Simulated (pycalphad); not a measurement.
Computed with pycalphad from the COST 507 light-alloy database (1999), at 1 atm. The database dates from 1999; later assessments differ in places, in temperatures and in the compounds included.

Problem. Which phases does Mn-27 at.% Si hold at 1332 K, with what compositions and amounts?

Solution. MN3SI with 25.0 at.% Si and MN5SI3 with 37.5 at.% Si. The lever rule gives (27 − 25.0)/(37.5 − 25.0) = 0.16 of MN5SI3 and 0.84 of MN3SI.

Problem. Which phases does Mn-74 at.% Si hold at 993 K, with what compositions and amounts?

Solution. MN11SI19 with 63.3 at.% Si and diamond (Si) with 100 at.% Si. The lever rule gives (74 − 63.3)/(100.0 − 63.3) = 0.29 of diamond (Si) and 0.71 of MN11SI19.

Problem. Which phases does Mn-33 at.% Si hold at 901 K, with what compositions and amounts?

Solution. MN3SI with 25.0 at.% Si and MN5SI3 with 37.5 at.% Si. The lever rule gives (33 − 25.0)/(37.5 − 25.0) = 0.64 of MN5SI3 and 0.36 of MN3SI.

Problem. Which phases does Mn-21 at.% Si hold at 901 K, with what compositions and amounts?

Solution. MN9SI2 with 17.5 at.% Si and MN3SI with 25.0 at.% Si. The lever rule gives (21 − 17.5)/(25.0 − 17.5) = 0.47 of MN3SI and 0.53 of MN9SI2.

Database names, with the compositions (at.%) that they take in these runs: MN5SI3: Mn 62 Si 37; MN11SI19: Si 63 Mn 37; MN3SI: Mn 75 Si 25; MN9SI2: Mn 82 Si 18.
